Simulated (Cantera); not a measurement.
A closed system holds: 1 mol SiC, 0.16 mol CO2, 960 mol N2, equilibrated at 75.0 Torr.

Cantera equilibrium calculation (NASA polynomials, part measured and part estimated; ideal gas, pure solids and liquids). Candidate condensed phases: C, Si, SiC, SiO2, Si2N2O, Si3N4; 34 gas species. The tables' values for SiN are old estimates; treat these amounts as uncertain. Equilibrium is a limit: real reactors are often held back by kinetics, nucleation or transport. All values below are at 2200 K.

Base state: N2 0.999, Si 0.000396, CO 0.000328, SiC2 3.80e-5, Si2C 2.32e-5, SiN 2.11e-5, CN 1.91e-5, C2N2 1.00e-5 (mole fractions); condensed: C(graphite) + SiC(s).

Problem. What changes in the equilibrium state with this change: pressure from 75.0 Torr to 0.158 Torr?

Solution. 
```tsv
species	before	after
N2	0.999	0.998
Si	0.000396	0.000946
CN	1.91e-5	0.000417
C3	2.42e-8	1.15e-5
Si2C	2.32e-5	2.79e-7
SiN	2.11e-5	2.31e-6
C(graphite), mol	0.204	0.203
SiC(s), mol	0.508	0
```

Problem. What changes in the equilibrium state with this change: SiC replaced by Si?

Solution. 
```
species             before     after
----------------  --------  --------
N2                   0.999     0.999
Si                0.000396  0.000797
SiO                4.65e-6  0.000170
CO                0.000328  0.000163
C2N2               1.00e-5   7.55e-9
SiC2               3.80e-5   5.77e-8
CN                 1.91e-5   5.24e-7
Si2C               2.32e-5   2.58e-6
C(graphite), mol     0.204         0
SiC(s), mol          0.508         0
```
